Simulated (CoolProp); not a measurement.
A single-stage vapour-compression cycle with R1234yf: evaporating at 209.15 K (dew point), condensing at 268.15 K (bubble point), superheat 10 K, subcooling 0 K, compressor efficiency 0.6, no pressure losses. Each further row changes one setting.

Values from CoolProp's reference Helmholtz-energy equation of state, Lemmon 2022.

| case | cooling COP | pressure ratio | discharge temperature (K) | refrigerating effect (kJ/kg) | volumetric capacity (kJ/m³) |
|---|---|---|---|---|---|
| as stated | [?] | 16.1 | 321.6 | 134 | 139 |
| evaporating temperature 214.15 K | [?] | [?] | 316.0 | 137 | [?] |
| condensing temperature 263.15 K | [?] | [?] | 314.8 | 140 | 146 |
| subcooling 5 K | 1.70 | 16.1 | 321.6 | 140 | 146 |
| superheat 20 K | 1.64 | 16.1 | 333.1 | 141 | 141 |
| compressor efficiency 0.5 | [?] | 16.1 | [?] | 134 | 139 |

Task: What belongs in the gaps?

Result: 
- as stated, cooling COP: 1.63
- evaporating temperature 214.15 K, cooling COP: 1.87
- evaporating temperature 214.15 K, pressure ratio: 11.9
- evaporating temperature 214.15 K, volumetric capacity (kJ/m³): 190
- condensing temperature 263.15 K, cooling COP: 1.83
- condensing temperature 263.15 K, pressure ratio: 13.5
- compressor efficiency 0.5, cooling COP: 1.35
- compressor efficiency 0.5, discharge temperature (K): 338.5
